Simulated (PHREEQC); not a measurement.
## Buffer: an equilibrium model

Consider water at 90 °C with 45 mmol/kgw NaHSO4, 1.1 mmol/kgw NaOH and 67 mmol/kgw KCl. Closed to the air; pH follows from the charge balance.

Model: ion-association model, phreeqc.dat, run in PHREEQC.

Q: Give the saturation index SI = log(IAP/K) of Halite (NaCl), Sylvite (KCl), before anything precipitates. Which could form?

A: Halite -4.41; Sylvite -3.83. All of them are undersaturated. (pH 1.92.)

Away from 25 °C the constants follow the database's enthalpies or fits; those with neither stay at their 25 °C values.

A positive SI says that a solid can form, not how fast.
